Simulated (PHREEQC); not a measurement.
PHREEQC input (ion-association model, wateq4f.dat):

```
SOLUTION 1
  temp 25
  units mol/kgw
  pH 7 charge
  B 0.0076
  Na 0.0038
END
```

Output (species under 1e-10 mol/kgw left out):

```
Initial solution 1.

-----------------------------Solution composition------------------------------

	Elements           Molality       Moles

	B                 7.600e-03   7.600e-03
	Na                3.800e-03   3.800e-03

----------------------------Description of solution----------------------------

                                       pH  =   9.206      Charge balance
                                       pe  =   4.000
                        Activity of water  =   1.000
                 Ionic strength (mol/kgw)  =   3.800e-03
                       Mass of water (kg)  =   1.000e+00
                 Total alkalinity (eq/kg)  =   3.800e-03
                       Temperature (°C)  =  25.00
                  Electrical balance (eq)  =  -4.320e-18
 Percent error, 100*(Cat-|An|)/(Cat+|An|)  =  -0.00
                               Iterations  =   7
                                  Total H  = 1.110315e+02
                                  Total O  = 5.552903e+01

----------------------------Distribution of species----------------------------

                                               Log       Log       Log    mole V
   Species          Molality    Activity  Molality  Activity     Gamma  cm³/mol

   OH-             1.720e-05   1.607e-05    -4.764    -4.794    -0.029     (0)
   H+              6.620e-10   6.226e-10    -9.179    -9.206    -0.027      0.00
   H2O             5.551e+01   9.998e-01     1.744    -0.000     0.000     18.07
B             7.600e-03
   H3BO3           3.817e-03   3.821e-03    -2.418    -2.418     0.000     (0)
   H2BO3-          3.783e-03   3.531e-03    -2.422    -2.452    -0.030     (0)
Na            3.800e-03
   Na+             3.800e-03   3.556e-03    -2.420    -2.449    -0.029     (0)

------------------------------Saturation indices-------------------------------

  Phase               SI** log IAP   log K(298 K,   1 atm)

  H2(g)           -26.41    -29.56   -3.15  H2
  H2O(g)           -1.51     -0.00    1.51  H2O
  O2(g)           -30.36    -33.26   -2.89  O2

**For a gas, SI = log10(fugacity). Fugacity = pressure * phi / 1 atm.
  For ideal gases, phi = 1.
```

No solid was allowed to form. Species that the database lacks are ignored. Rows of some solids may be left out of the saturation table. The pe isn't typed and stays at its default of 4, so the indices of metals, sulfur and redox gases mean little.
